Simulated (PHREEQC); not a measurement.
Part of a PHREEQC output (ion-association model, wateq4f.dat) (species under 1e-09 mol/kgw left out):

```
Initial solution 1.

-----------------------------Solution composition------------------------------

	Elements           Molality       Moles

	C(4)              3.300e-04   3.300e-04
	N(-3)             1.700e-01   1.700e-01
	Si                1.300e-05   1.300e-05

----------------------------Description of solution----------------------------

                                       pH  =  11.006      Charge balance
                                       pe  =   4.000
                        Activity of water  =   0.997
                 Ionic strength (mol/kgw)  =   2.455e-03
                       Mass of water (kg)  =   1.000e+00
                 Total alkalinity (eq/kg)  =   1.700e-01
                       Total CO2 (mol/kg)  =   3.300e-04
                       Temperature (°C)  =  30.00
                  Electrical balance (eq)  =   9.579e-14
 Percent error, 100*(Cat-|An|)/(Cat+|An|)  =   0.00
                               Iterations  =   9
                                  Total H  = 1.115262e+02
                                  Total O  = 5.550880e+01

----------------------------Distribution of species----------------------------

                                               Log       Log       Log    mole V
   Species          Molality    Activity  Molality  Activity     Gamma  cm³/mol

   OH-             1.545e-03   1.461e-03    -2.811    -2.835    -0.024     (0)
   H2O             5.551e+01   9.971e-01     1.744    -0.001     0.000     18.09
C(4)          3.300e-04
   CO3-2           2.838e-04   2.287e-04    -3.547    -3.641    -0.094     (0)
   HCO3-           4.624e-05   4.381e-05    -4.335    -4.358    -0.023     (0)
N(-3)         1.700e-01
   NH3             1.678e-01   1.678e-01    -0.775    -0.775     0.000     (0)
   NH4+            2.171e-03   2.055e-03    -2.663    -2.687    -0.024     (0)
Si            1.300e-05
   H3SiO4-         1.221e-05   1.156e-05    -4.913    -4.937    -0.024     (0)
   H4SiO4          6.535e-07   6.539e-07    -6.185    -6.185     0.000     (0)
   H2SiO4-2        1.355e-07   1.092e-07    -6.868    -6.962    -0.094     (0)

------------------------------Saturation indices-------------------------------

  Phase               SI** log IAP   log K(303 K,   1 atm)

  Chalcedony       -2.69     -6.18   -3.49  SiO2
  CO2(g)           -7.51     -9.03   -1.52  CO2
  Cristobalite     -2.66     -6.18   -3.52  SiO2
  H2(g)           -30.01    -33.18   -3.17  H2
  H2O(g)           -1.38     -0.00    1.38  H2O
  NH3(g)           -2.45     -0.78    1.67  NH3
  O2(g)           -21.50    -24.43   -2.93  O2
  Quartz           -2.27     -6.18   -3.91  SiO2
  Silicagel        -3.22     -6.18   -2.96  SiO2
  SiO2(a)          -3.51     -6.18   -2.67  SiO2

**For a gas, SI = log10(fugacity). Fugacity = pressure * phi / 1 atm.
  For ideal gases, phi = 1.
```

What share of the N does its main species hold, and what mean charge does dissolved N carry?

NH3 holds 99 % of the N; over all its species the charge per N is 0.01.

This is a speciation only: nothing precipitates in the calculation. Rows of some solids may be left out of the saturation table. The pe isn't typed and stays at its default of 4, so the indices of metals, sulfur and redox gases mean little.
